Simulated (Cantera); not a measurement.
Charge: 1 mol CHF₃, 0.024 mol Si, equilibrated at 2250 K and 1.00 bar.

Equilibrium computed with Cantera from the NASA thermochemical tables; the gas is ideal and each condensed phase is pure. Candidate condensed phases: C, C₆H₆, C₇H₈, C₈H₁₈, Si, SiC; 113 gas species. The tables' values for C₂F₄ are old estimates; treat these amounts as uncertain. Gases not in the tables: C₂F₆ and larger saturated fluorocarbons. Kinetics and transport are ignored.

Base state: HF 0.650, CF₄ 0.285, CF₂ 0.0372, SiF₄ 0.0156, F 0.00687, CF₃ 0.00507, CF 9.49e-5, CHF₃ 4.99e-5 (mole fractions); condensed: C(graphite).

**Question.** What changes in the equilibrium state with this change: CHF₃ replaced by c-C₄F₈?

**Answer.** 
```
species            before    after
----------------  -------  -------
CF₄                 0.285    0.901
CF₂                0.0372   0.0662
CF₃               0.00507   0.0120
HF                  0.650        0
SiF₄               0.0156   0.0115
CHF₃              4.99e-5        0
C₂F₄              1.08e-5  3.41e-5
F                 0.00687  0.00916
C(graphite), mol    0.496     1.95
```
The feed counts by its element totals alone.

**Question.** What changes in the equilibrium state with this change: temperature from 2250 K to 973.15 K?

**Answer.** 
| species | before | after |
|---|---|---|
| HF | 0.650 | 0.667 |
| CF₄ | 0.285 | 0.317 |
| SiF₄ | 0.0156 | 0.0160 |
| CF₂ | 0.0372 | <1e-9 |
| F | 0.00687 | <1e-9 |
| CF₃ | 0.00507 | <1e-9 |
| C(graphite), mol | 0.496 | 0.524 |

**Question.** What changes in the equilibrium state with this change: Si from 0.024 to 0.19 mol?

**Answer.** 
```json
[
 {"species": "HF", "before": "0.650", "after": "0.653"},
 {"species": "CF₄", "before": "0.285", "after": "0.183"},
 {"species": "SiF₄", "before": "0.0156", "after": "0.124"},
 {"species": "CF₂", "before": "0.0372", "after": "0.0298"},
 {"species": "SiF₃", "before": "4.05e-6", "after": "3.60e-5"},
 {"species": "C₂F₄", "before": "1.08e-5", "after": "6.94e-6"},
 {"species": "CF₃", "before": "0.00507", "after": "0.00364"},
 {"species": "CHF₃", "before": "4.99e-5", "after": "4.02e-5"},
 {"species": "F", "before": "0.00687", "after": "0.00615"},
 {"species": "C(graphite), mol", "before": "0.496", "after": "0.668"}
]
```
The tables' values for SiF₃ are old estimates; treat these amounts as uncertain.
